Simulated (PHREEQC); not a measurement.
3.2 g of hydrous ferric oxide (600 m²/g; 0.2 weak and 0.005 strong sites per Fe, Dzombak-Morel constants, diffuse double layer) in 1 kg of water with 0.001 mol/kgw of an inert sodium salt and 5.8e-06 mol NaH2PO4, 0.0011 mol CdCl2 and 1.5e-05 mol CuSO4, at 25 °C; the pH is set by adding NaOH or the inert anion's acid. Oxygen alone is held at its pressure in air (log pO2 = -0.68). The system is closed to CO2. Nothing may precipitate in this run.

All values are PHREEQC results (ion-association model, wateq4f.dat), not measurements.

### Question
Predict Cu sorbed (%) at pH = 3, 3.5, 4, 4.5, 11.

### Answer
| pH | Cu sorbed (%) |
|---|---|
| 3 | 0.5 |
| 3.5 | 4.1 |
| 4 | 24.4 |
| 4.5 | 69.4 |
| 11 | 99.9 |

H3PO4, which wateq4f.dat lacks, is added to it with the constant of phreeqc.dat. The database has no phosphate complexes of Cu, Cd. The database's constant for dissolved Cu(OH)2 is higher than later reviews accept. The oxide is taken as insoluble; below pH 4 it would dissolve.
